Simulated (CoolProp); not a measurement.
Saturation properties of CF3OCH3 (HFE-143m).

Values from CoolProp's reference Helmholtz-energy equation of state, Akasaka 2012.

```csv
T (K),p (bar),liquid density (kg/m³),vapour density (kg/m³),enthalpy of vaporisation (kJ/kg),liquid cp (kJ/(kg K))
278.7,3.112,1153,15.00,193.8,1.411
285.1,3.846,1134,18.44,188.8,1.429
291.5,4.705,1114,(withheld),183.6,1.450
297.9,5.701,1093,27.24,178.1,1.473
304.3,6.848,1071,32.81,172.4,1.500
310.7,8.160,1048,39.31,166.3,1.530
317.1,9.650,1024,46.90,159.8,1.565
323.5,11.34,(withheld),55.80,152.9,1.606
330,(withheld),971.6,66.43,145.4,1.657
336.4,(withheld),942.4,78.84,137.3,1.721
342.8,17.76,910.7,93.67,128.4,(withheld)
349.2,20.40,875.6,111.7,118.5,1.915
```

### Question
Fill in the missing entries.

### Answer

- 291.5, vapour density (kg/m³): 22.49
- 323.5, liquid density (kg/m³): 999.0
- 330, p (bar): 13.26
- 336.4, p (bar): 15.39
- 342.8, liquid cp (kJ/(kg K)): 1.803

It boils at 249.6 K under 1 atm.
